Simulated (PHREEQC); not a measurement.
## Acid mine or pickling water: an equilibrium model

Synthetic water in mg/L, 25 °C, pH 2.79, pe 11.9:

```csv
constituent,mg/L
Na,1960
K,0.972
Ca,134
Mg,152
Cl,362
S(6) as SO4,4710
Cu(2),4.87
Ba,2.75
Fe(3),25.4
Al,12.8
```

Valence states are taken as typed.

The numbers come from PHREEQC with the ion-association model, phreeqc.dat.

```json
{
  "ionic_strength": "0.133 mol/kgw",
  "specific_conductance": "8950 µS/cm",
  "density": "1.004 g/cm³",
  "total_alkalinity": "-5.42 meq/kg",
  "charge_balance_error": "2.0 %"
}
```

```csv
species,molality,activity,log γ
Na+,0.0809,0.0622,-0.114
SO4-2,0.0361,0.0122,-0.471
Cl-,0.0103,0.00767,-0.127
NaSO4-,0.00494,0.00381,-0.113
MgSO4,0.00323,0.00333,0.013
Mg+2,0.00307,0.00116,-0.422
HSO4-,0.00251,0.00193,-0.116
H+,0.00199,0.00162,-0.090
Ca+2,0.00190,0.000685,-0.444
```

This is a speciation only: nothing precipitates in the calculation. Examples of supersaturated solids here: Barite, Jarosite-K. Others may be too.
